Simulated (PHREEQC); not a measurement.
Acid mine or pickling water (model solution)

Model water analysis in mg/kgw, 25 °C, pH 2.17:

```csv
constituent,mg/kgw
Na,1880
K,68.8
Ca,331
Mg,220
Cl,1620
S(6) as SO4,4000
Sr,17.8
```

Valence states are taken as typed.

Model: Pitzer model, pitzer.dat, run in PHREEQC.

No solid was allowed to form.

Problem. Estimate the specific conductance, osmotic coefficient, density.

Solution. specific conductance 13800 µS/cm; osmotic coefficient 0.843; density 1.004 g/cm³.

Problem. In which forms is S present?

Solution. SO4-2 83 %, HSO4- 17 % of the S.

Examples of supersaturated solids here: Celestite. Others may be too. Species that the database lacks are ignored.
